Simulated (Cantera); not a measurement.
Feed: 1 mol acetone, 0.47 mol CO2, held at 2823 K and 1 atm.

These are equilibrium values from Cantera (NASA tables, ideal gas, pure condensed phases), not measurements of a reactor. Candidate condensed phases: C, C6H6, C7H8, C8H18, H2O; 110 gas species. The feed counts by its element totals alone. Kinetics and transport are ignored.

Base state: H2 0.535, CO 0.380, H 0.0645, C2H2 (acetylene) 0.0193, C2H 0.000304, C4H2 0.000289, CH3 5.53e-5, C3 4.13e-5 (mole fractions); condensed: C(graphite).

Problem. What changes in the equilibrium state with this change: temperature from 2823 K to 1050 K?

Solution. 
```csv
species,before,after
H2,0.535,0.581
CO,0.380,0.339
H2O,2.48e-6,0.0362
H,0.0645,6.14e-9
C2H2 (acetylene),0.0193,2.40e-9
CO2,2.51e-7,0.0248
CH4,2.77e-5,0.0196
C2H,0.000304,<1e-9
C4H2,0.000289,<1e-9
"C(graphite), mol",1.32,1.72
```

Problem. What changes in the equilibrium state with this change: temperature from 2823 K to 1873 K?

Solution. 
| species | before | after |
|---|---|---|
| H2 | 0.535 | 0.606 |
| CO | 0.380 | 0.393 |
| H | 0.0645 | 0.000499 |
| C2H2 (acetylene) | 0.0193 | 0.000189 |
| C2H | 0.000304 | 1.84e-9 |
| C3 | 4.13e-5 | <1e-9 |
| C4H2 | 0.000289 | 2.35e-8 |
| C2H2 (vinylidene) | 3.93e-5 | 8.40e-9 |
| CH2 | 1.50e-5 | 4.83e-9 |
| C(graphite), mol | 1.32 | 1.53 |

Problem. What changes in the equilibrium state with this change: temperature from 2823 K to 2723.15 K?

Solution. 
```tsv
species	before	after
H2	0.535	0.556
CO	0.380	0.384
H	0.0645	0.0459
C2H2 (acetylene)	0.0193	0.0142
C3	4.13e-5	1.18e-5
C2H	0.000304	0.000130
C(graphite), mol	1.32	1.38
```
